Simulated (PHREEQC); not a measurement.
**Brine (model solution)**

Make-up at 82 °C: 2.7 mol LiCl and 0.00013 mol H4SiO4 per kg of water. Closed to the air; pH follows from the charge balance.

Model: ion-association model, phreeqc.dat, run in PHREEQC.

**Question.** Give the saturation index SI = log(IAP/K) of SiO2(a) (SiO2), Chalcedony (SiO2), Quartz (SiO2), before anything precipitates. Which could form?

**Answer.** SiO2(a) -1.22; Chalcedony -0.54; Quartz -0.26. All of them are undersaturated. (pH 6.12.)

The ionic strength is past about 0.7 mol/kgw, beyond the range of this activity model, so the values are rough. Away from 25 °C the constants follow the database's enthalpies or fits; those with neither stay at their 25 °C values.
